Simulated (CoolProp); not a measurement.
The fluid at 293.15 K and 0.0906 MPa flows at 0.079 m/s in a round tube of 10 mm bore and 1.5 µm roughness, fully developed (64/Re and Nu = 3.66 if laminar; Colebrook and Gnielinski if turbulent). The same conditions are run with several fluids, on thermodynamics alone (safety and materials aside).

Model: reference Helmholtz-energy equation of state of each fluid (R236EA: Rui 2013; R152A: Outcalt 1996; ethane: Bücker 2006; R1234ze(E): Thol 2016; R13: Platzer 1990), in CoolProp. The equations of Platzer and Polt are older, rougher fits.

```csv
fluid,Reynolds number,Darcy friction factor,pressure drop (Pa/m),heat-transfer coefficient (W/(m² K)),mass flow (kg/h)
R236EA,431,0.149,0.271,5.15,0.130
R152A,181,0.354,0.277,5.00,0.0560
ethane,96.6,0.662,0.233,7.45,0.0251
R1234ze(E),282,0.227,0.307,4.89,0.0969
R13,219,0.292,0.357,4.39,0.0875
```

Transport values come from each fluid's own correlations; those of R236EA, R152A, R1234ze(E), R13 are estimates that may be off by 10 % or more.
